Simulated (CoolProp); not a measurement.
A single-stage vapour-compression cycle with the fluid: evaporating at 221.15 K (dew point), condensing at 250.15 K (bubble point), superheat 5 K, subcooling 5 K, compressor efficiency 0.65, no pressure losses. The same conditions are run with several fluids, on thermodynamics alone (safety and materials aside).

The numbers come from the reference Helmholtz-energy equation of state of each fluid (ammonia: Gao 2020; R115: Lemmon 2016; R1123: Akasaka 2020; ethane: Bücker 2006; hydrogen sulfide: Lemmon 2006; propylene: Lemmon 2013) in CoolProp.

| fluid | cooling COP | pressure ratio | discharge temperature (K) | refrigerating effect (kJ/kg) | volumetric capacity (kJ/m³) |
|---|---|---|---|---|---|
| ammonia | ? | 4.59 | 372.4 | 1330 | ? |
| R115 | ? | 3.60 | 266.6 | 111 | ? |
| R1123 | 4.49 | 3.25 | 285.8 | 191 | 1390 |
| ethane | ? | 2.55 | 287.6 | 375 | 3410 |
| hydrogen sulfide | 4.39 | 3.24 | 340.2 | 493 | ? |
| propylene | 4.56 | ? | 291.4 | 397 | 756 |

### Question
Complete the blanks.

### Answer

- ammonia, cooling COP: 4.31
- ammonia, volumetric capacity (kJ/m³): 440
- R115, cooling COP: 4.54
- R115, volumetric capacity (kJ/m³): 514
- ethane, cooling COP: 4.32
- hydrogen sulfide, volumetric capacity (kJ/m³): 1400
- propylene, pressure ratio: 3.32
